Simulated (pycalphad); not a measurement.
**Effect of Si content in Mg-Si-Cu**

Source of the numbers: pycalphad with the COST 507 light-alloy database (1999); pressure 1 atm. The data set is of 1999 and partly superseded. Phase fractions are per mole of atoms.

```
alloy                      liquidus (K)  first solid  solidus (K)                   phases at 690 K
-------------------------  ------------  -----------  -----------  --------------------------------
Mg-0.776Si-25.83Cu (wt.%)           810          hcp          752  hcp 0.62, CUMG2 0.35, MG2SI 0.02
Mg-1.163Si-25.82Cu (wt.%)           809          hcp          752  hcp 0.61, CUMG2 0.35, MG2SI 0.04
Mg-2.323Si-25.78Cu (wt.%)           847        MG2SI          752  hcp 0.58, CUMG2 0.35, MG2SI 0.07
Mg-3.094Si-25.75Cu (wt.%)           883        MG2SI          752  hcp 0.55, CUMG2 0.35, MG2SI 0.10
```

Database names, with the compositions (at.%) that they take in these runs: CUMG2: Mg 67 Cu 33; MG2SI: Mg 67 Si 33.
